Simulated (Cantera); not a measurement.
Charge: 1 mol CHF3, 0.61 mol H2, held at 2252 °C and 0.100 bar.

These are equilibrium values from Cantera (NASA tables, ideal gas, pure condensed phases), not measurements of a reactor. Candidate condensed phases: C, C6H6, C7H8, C8H18; 95 gas species. Gases not in the tables: C2F6 and larger saturated fluorocarbons. Equilibrium is a limit: real reactors are often held back by kinetics, nucleation or transport.

Base state: HF 0.815, F 0.0923, CF2 0.0814, CF4 0.00574, CF 0.00325, CF3 0.00177, H 0.000155 (mole fractions); condensed: C(graphite).

### Question
What changes in the equilibrium state with this change: 1.8 mol CH4 added?

### Answer
```tsv
species	before	after
HF	0.815	0.468
H2	3.05e-6	0.465
H	0.000155	0.0605
F	0.0923	0.000136
CF2	0.0814	1.76e-7
CF4	0.00574	<1e-9
CF3	0.00177	<1e-9
C(graphite), mol	0.749	2.73
```
